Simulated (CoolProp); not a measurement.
A single-stage vapour-compression cycle with R1123: evaporating at 207.15 K (dew point), condensing at 260.15 K (bubble point), superheat 2 K, subcooling 8 K, compressor efficiency 0.9, no pressure losses. Each further row changes one setting.

Computed with CoolProp (reference Helmholtz-energy equation of state, Akasaka 2020).

```json
[
 {"case": "as stated", "cooling COP": "2.92", "pressure ratio": "9.23", "discharge temperature (K)": "295.7", "refrigerating effect (kJ/kg)": "171", "volumetric capacity (kJ/m³)": "654"},
 {"case": "evaporating temperature 212.15 K", "cooling COP": "3.38", "pressure ratio": "7.08", "discharge temperature (K)": "290.9", "refrigerating effect (kJ/kg)": "174", "volumetric capacity (kJ/m³)": "851"},
 {"case": "condensing temperature 255.15 K", "cooling COP": "3.31", "pressure ratio": "7.82", "discharge temperature (K)": "288.7", "refrigerating effect (kJ/kg)": "178", "volumetric capacity (kJ/m³)": "680"},
 {"case": "subcooling 13 K", "cooling COP": "3.04", "pressure ratio": "9.23", "discharge temperature (K)": "295.7", "refrigerating effect (kJ/kg)": "178", "volumetric capacity (kJ/m³)": "680"},
 {"case": "superheat 12 K", "cooling COP": "2.89", "pressure ratio": "9.23", "discharge temperature (K)": "306.4", "refrigerating effect (kJ/kg)": "178", "volumetric capacity (kJ/m³)": "646"},
 {"case": "compressor efficiency 0.8", "cooling COP": "2.59", "pressure ratio": "9.23", "discharge temperature (K)": "303.6", "refrigerating effect (kJ/kg)": "171", "volumetric capacity (kJ/m³)": "654"}
]
```
